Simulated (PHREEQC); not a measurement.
0.011 g of hydrous ferric oxide (600 m²/g; 0.2 weak and 0.005 strong sites per Fe, Dzombak-Morel constants, diffuse double layer) in 1 kg of water with 0.01 mol/kgw of an inert sodium salt and 0.0016 mmol/kgw H3BO3 and 0.052 mmol/kgw CuSO4, at 25 °C; the pH is set by adding NaOH or the inert anion's acid. Oxygen alone is held at its pressure in air (log pO2 = -0.68). The system is closed to CO2. No solid was allowed to form.

All values are PHREEQC results (ion-association model, wateq4f.dat), not measurements.

```
pH     B sorbed (%)  S sorbed (%)  Cu sorbed (%)  surface charge σ (C/m²)  surface potential ψ (mV)
-----  ------------  ------------  -------------  -----------------------  ------------------------
3               0.0          20.2            0.0                    0.061                       118
3.67            0.0          19.9            0.0                    0.057                       116
4.33            0.0          18.2            0.5                    0.053                       113
5               0.0          14.4            2.7                    0.047                       107
5.67            0.0          10.6           14.4                    0.043                       103
6.33            0.0          10.0           26.5                    0.050                       110
7               0.0           8.0           28.7                    0.053                       114
7.67            0.0           2.4           24.7                    0.038                        96
8.33            0.0           0.2           22.2                    0.018                        63
9               0.0           0.0           21.3                    0.006                        25
9.67            0.0           0.0           20.7                   -0.003                       -14
10.33           0.0           0.0           20.0                   -0.014                       -52
11              0.0           0.0           18.7                   -0.035                       -90
```

Along this series the solution becomes supersaturated in solids that the run did not let form, among them Tenorite, Brochantite, Antlerite. Complexes and solids missing from the database can't appear. The database's constant for dissolved Cu(OH)2 is higher than later reviews accept. The oxide is taken as insoluble; below pH 4 it would dissolve.
